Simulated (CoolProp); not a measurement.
A single-stage vapour-compression cycle with the fluid: evaporating at 230.15 K (dew point), condensing at 293.15 K (bubble point), superheat 5 K, subcooling 5 K, compressor efficiency 0.6, no pressure losses. The same conditions are run with several fluids, on thermodynamics alone (safety and materials aside).

The numbers come from the reference Helmholtz-energy equation of state of each fluid (R1234ze(E): Thol 2016; ammonia: Gao 2020; CH2F2 (R32): Tillner-Roth 1997; fluoroethane (R161): Wu 2012; isobutene: Lemmon 2005; R1123: Akasaka 2020) in CoolProp.

```tsv
fluid	cooling COP	pressure ratio	discharge temperature (K)	refrigerating effect (kJ/kg)	volumetric capacity (kJ/m³)
R1234ze(E)	1.70	13.7	335.7	(withheld)	255
ammonia	1.67	(withheld)	539.6	(withheld)	618
CH2F2 (R32)	1.66	9.54	430.5	278	1200
fluoroethane (R161)	1.74	10.3	384.0	(withheld)	625
isobutene	1.78	13.7	347.7	303	(withheld)
R1123	1.57	(withheld)	(withheld)	133	(withheld)
```

### Question
What belongs in the gaps?

### Answer

- R1234ze(E), refrigerating effect (kJ/kg): 138
- ammonia, pressure ratio: 14.1
- ammonia, refrigerating effect (kJ/kg): 1140
- fluoroethane (R161), refrigerating effect (kJ/kg): 316
- isobutene, volumetric capacity (kJ/m³): 168
- R1123, pressure ratio: 7.86
- R1123, discharge temperature (K): 350.4
- R1123, volumetric capacity (kJ/m³): 1420
